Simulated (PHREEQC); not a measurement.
Part of a PHREEQC output (ion-association model, wateq4f.dat) (species under 1e-09 mol/kgw left out):

```
Initial solution 1.

-----------------------------Solution composition------------------------------

	Elements           Molality       Moles

	Cu(2)             9.900e-05   9.900e-05
	Mg                1.300e-01   1.300e-01
	S(6)              1.339e-01   1.339e-01

----------------------------Description of solution----------------------------

                                       pH  =   2.616      Charge balance
                                       pe  =   4.000
                        Activity of water  =   0.997
                 Ionic strength (mol/kgw)  =   2.747e-01
                       Mass of water (kg)  =   1.000e+00
                 Total alkalinity (eq/kg)  =  -7.600e-03
                       Temperature (°C)  =  12.00
                  Electrical balance (eq)  =   2.692e-15
 Percent error, 100*(Cat-|An|)/(Cat+|An|)  =   0.00
                               Iterations  =  13
                                  Total H  = 1.110200e+02
                                  Total O  = 5.604181e+01

----------------------------Distribution of species----------------------------

                                               Log       Log       Log    mole V
   Species          Molality    Activity  Molality  Activity     Gamma  cm³/mol

   H+              3.068e-03   2.420e-03    -2.513    -2.616    -0.103      0.00
   H2O             5.551e+01   9.965e-01     1.744    -0.002     0.000     18.03
Cu(2)         9.900e-05
   Cu+2            5.073e-05   1.544e-05    -4.295    -4.811    -0.517     (0)
   CuSO4           4.827e-05   5.142e-05    -4.316    -4.289     0.027     (0)
Mg            1.300e-01
   Mg+2            6.805e-02   2.230e-02    -1.167    -1.652    -0.484     (0)
   MgSO4           6.195e-02   6.600e-02    -1.208    -1.180     0.027     (0)
S(6)          1.339e-01
   SO4-2           6.736e-02   1.791e-02    -1.172    -1.747    -0.575     (0)
   MgSO4           6.195e-02   6.600e-02    -1.208    -1.180     0.027     (0)
   HSO4-           4.532e-03   3.224e-03    -2.344    -2.492    -0.148     (0)
   CuSO4           4.827e-05   5.142e-05    -4.316    -4.289     0.027     (0)

------------------------------Saturation indices-------------------------------

  Phase               SI** log IAP   log K(285 K,   1 atm)

  Antlerite       -14.01     -5.72    8.29  Cu3(OH)4SO4
  Brochantite     -20.64     -5.30   15.34  Cu4(OH)6SO4
  Brucite         -14.17      3.58   17.75  Mg(OH)2
  Chalcanthite     -3.88     -6.57   -2.69  CuSO4:5H2O
  Cu(OH)2          -8.73      0.42    9.15  Cu(OH)2
  CuOCuSO4        -18.86     -6.14   12.72  CuO:CuSO4
  CuSO4           -10.17     -6.56    3.62  CuSO4
  Epsomite         -1.17     -3.41   -2.23  MgSO4:7H2O
  H2(g)           -13.23    -16.32   -3.09  H2
  H2O(g)           -1.86     -0.00    1.86  H2O
  Langite         -23.42     -5.31   18.11  Cu4(OH)6SO4:H2O
  O2(g)           -61.34    -64.12   -2.78  O2
  Tenorite         -7.71      0.42    8.13  CuO

**For a gas, SI = log10(fugacity). Fugacity = pressure * phi / 1 atm.
  For ideal gases, phi = 1.
```

**Question.** What share of the Mg does its main species hold, and what mean charge does dissolved Mg carry?

**Answer.** Mg+2 holds 52 % of the Mg; over all its species the charge per Mg is 1.05.

No solid was allowed to form. Species that the database lacks are ignored. Away from 25 °C the constants follow the database's enthalpies or fits; those with neither stay at their 25 °C values. Rows of some solids may be left out of the saturation table. The pe isn't typed and stays at its default of 4, so the indices of metals, sulfur and redox gases mean little. Solids whose constants lack an enthalpy keep their 25 °C log K in the table.
